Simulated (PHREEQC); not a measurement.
Solution (25 °C): 46 mmol/kgw HF, 170 mmol/kgw (CH3)4NF, 66 mmol/kgw H2SiF6 and 0.95 mmol/kgw H3PO4. Closed to the air; pH follows from the charge balance.

The numbers come from PHREEQC with the ion-association model, wateq4f.dat.

This is a speciation only: nothing precipitates in the calculation.

Problem. Estimate the pH, ionic strength.

Solution. pH 2.45; ionic strength 0.240 mol/kgw.

Problem. In which forms is P present?

Solution. H2PO4- 73 %, H3PO4 27 % of the P.

Species that the database lacks are ignored. (CH3)4N+ isn't in the database: it is added as a free cation with an ion size of 4 Å. wateq4f.dat counts part of the HF as a dimer, H2F2, which phreeqc.dat doesn't know; its constant is uncertain. H3PO4, which wateq4f.dat lacks, is added to it with the constant of phreeqc.dat. SiF6-2 is the database's only silicon fluoride.
